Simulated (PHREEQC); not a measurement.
Part of a PHREEQC output (ion-association model, phreeqc.dat) (species under 1e-09 mol/kgw left out):

```
Initial solution 1.

-----------------------------Solution composition------------------------------

	Elements           Molality       Moles

	C(4)              1.100e-04   1.100e-04
	Cl                5.400e-05   5.400e-05
	Na                1.300e-03   1.300e-03
	Tma               5.400e-05   5.400e-05

----------------------------Description of solution----------------------------

                                       pH  =  11.016      Charge balance
                                       pe  =   4.000
    Specific Conductance (µS/cm,  25°C)  = 290
                        Density (g/cm³)  =   0.99711
                               Volume (L)  =   1.00296
                        Activity of water  =   1.000
                 Ionic strength (mol/kgw)  =   1.444e-03
                       Mass of water (kg)  =   1.000e+00
                 Total alkalinity (eq/kg)  =   1.300e-03
                       Total CO2 (mol/kg)  =   1.100e-04
                       Temperature (°C)  =  25.00
                  Electrical balance (eq)  =  -3.295e-16
 Percent error, 100*(Cat-|An|)/(Cat+|An|)  =  -0.00
                               Iterations  =   8
                                  Total H  = 1.110135e+02
                                  Total O  = 5.550764e+01

----------------------------Distribution of species----------------------------

                                               Log       Log       Log    mole V
   Species          Molality    Activity  Molality  Activity     Gamma  cm³/mol

   OH-             1.097e-03   1.051e-03    -2.960    -2.979    -0.019     -4.10
   H2O             5.551e+01   1.000e+00     1.744    -0.000     0.000     18.07
C(4)          1.100e-04
   CO3-2           9.153e-05   7.744e-05    -4.038    -4.111    -0.073     -5.25
   HCO3-           1.658e-05   1.591e-05    -4.780    -4.798    -0.018     24.69
   NaCO3-          1.872e-06   1.794e-06    -5.728    -5.746    -0.018     -1.02
   NaHCO3          1.113e-08   1.113e-08    -7.954    -7.953     0.000      1.80
Cl            5.400e-05
   Cl-             5.400e-05   5.175e-05    -4.268    -4.286    -0.019     18.08
Na            1.300e-03
   Na+             1.298e-03   1.244e-03    -2.887    -2.905    -0.018     -1.47
   NaCO3-          1.872e-06   1.794e-06    -5.728    -5.746    -0.018     -1.02
   NaHCO3          1.113e-08   1.113e-08    -7.954    -7.953     0.000      1.80
Tma           5.400e-05
   Tma+            5.400e-05   5.175e-05    -4.268    -4.286    -0.018     (0)

------------------------------Saturation indices-------------------------------

  Phase               SI** log IAP   log K(298 K,   1 atm)

  CO2(g)           -7.99     -9.46   -1.47  CO2
  H2(g)           -30.08    -33.18   -3.10  H2
  H2O(g)           -1.50     -0.00    1.50  H2O
  Halite           -8.76     -7.19    1.57  NaCl
  O2(g)           -23.12    -26.02   -2.89  O2

**For a gas, SI = log10(fugacity). Fugacity = pressure * phi / 1 atm.
  For ideal gases, phi = 1.
```

Task: What share of the C does its main species hold, and what mean charge does dissolved C carry?

Result: CO3-2 holds 83 % of the C; over all its species the charge per C is -1.83.

Precipitation was switched off in this run. Complexes and solids missing from the database can't appear. (CH3)4N+ isn't in the database: it is added as a free cation with an ion size of 4 Å. Rows of some solids may be left out of the saturation table. The pe isn't typed and stays at its default of 4, so the indices of metals, sulfur and redox gases mean little.
